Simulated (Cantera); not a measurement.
An adiabatic, constant-pressure homogeneous reactor starts with 10.4 % CH4, 18.8 % O2, 70.8 % N2, at 1450 K and 2930 Torr.

Computed with Cantera and GRI-Mech 3.0 (53 species, 325 reactions).

One state of this run: T (K) = 2827; x CH4 = <1e-12; x O2 = 0.00914; x H2O2 = 4.11e-7; x CH2O = 1.58e-9; x CO2 = 0.0519; x C2H6 = <1e-12. x: mole fraction; the columns are a selection and need not sum to one.

### Question
Which value of t (s) does it belong to?
A. 0.00608
B. 4.00e-6
C. 0.000263
D. 3.24e-5

### Answer
A, 0.00608
